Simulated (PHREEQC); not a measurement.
Part of a PHREEQC output (ion-association model, wateq4f.dat) (species under 1e-09 mol/kgw left out):

```
Initial solution 1.

-----------------------------Solution composition------------------------------

	Elements           Molality       Moles

	Na                5.800e-03   5.800e-03
	Si                2.900e-03   2.900e-03
	Tma               9.500e-03   9.500e-03

----------------------------Description of solution----------------------------

                                       pH  =  12.028      Charge balance
                                       pe  =   4.000
                        Activity of water  =   0.999
                 Ionic strength (mol/kgw)  =   1.557e-02
                       Mass of water (kg)  =   1.000e+00
                 Total alkalinity (eq/kg)  =   1.530e-02
                       Temperature (°C)  =  25.00
                  Electrical balance (eq)  =  -2.733e-12
 Percent error, 100*(Cat-|An|)/(Cat+|An|)  =  -0.00
                               Iterations  =   9
                                  Total H  = 1.110330e+02
                                  Total O  = 5.552996e+01

----------------------------Distribution of species----------------------------

                                               Log       Log       Log    mole V
   Species          Molality    Activity  Molality  Activity     Gamma  cm³/mol

   OH-             1.214e-02   1.068e-02    -1.916    -1.971    -0.056     (0)
   H2O             5.551e+01   9.995e-01     1.744    -0.000     0.000     18.07
Na            5.800e-03
   Na+             5.800e-03   5.128e-03    -2.237    -2.290    -0.054     (0)
Si            2.900e-03
   H3SiO4-         2.615e-03   2.305e-03    -2.583    -2.637    -0.055     (0)
   H2SiO4-2        2.706e-04   1.674e-04    -3.568    -3.776    -0.208     (0)
   H4SiO4          1.459e-05   1.464e-05    -4.836    -4.834     0.002     (0)
Tma           9.500e-03
   Tma+            9.500e-03   8.376e-03    -2.022    -2.077    -0.055     (0)

------------------------------Saturation indices-------------------------------

  Phase               SI** log IAP   log K(298 K,   1 atm)

  Chalcedony       -1.28     -4.83   -3.55  SiO2
  Cristobalite     -1.25     -4.83   -3.59  SiO2
  H2(g)           -32.06    -35.21   -3.15  H2
  H2O(g)           -1.51     -0.00    1.51  H2O
  O2(g)           -19.07    -21.97   -2.89  O2
  Quartz           -0.85     -4.83   -3.98  SiO2
  Silicagel        -1.82     -4.83   -3.02  SiO2
  SiO2(a)          -2.12     -4.83   -2.71  SiO2

**For a gas, SI = log10(fugacity). Fugacity = pressure * phi / 1 atm.
  For ideal gases, phi = 1.
```

### Question
What share of the Si does its main species hold, and what mean charge does dissolved Si carry?

### Answer
H3SiO4- holds 90 % of the Si; over all its species the charge per Si is -1.09.

This is a speciation only: nothing precipitates in the calculation. Complexes and solids missing from the database can't appear. (CH3)4N+ isn't in the database: it is added as a free cation with an ion size of 4 Å. Rows of some solids may be left out of the saturation table. The pe isn't typed and stays at its default of 4, so the indices of metals, sulfur and redox gases mean little.
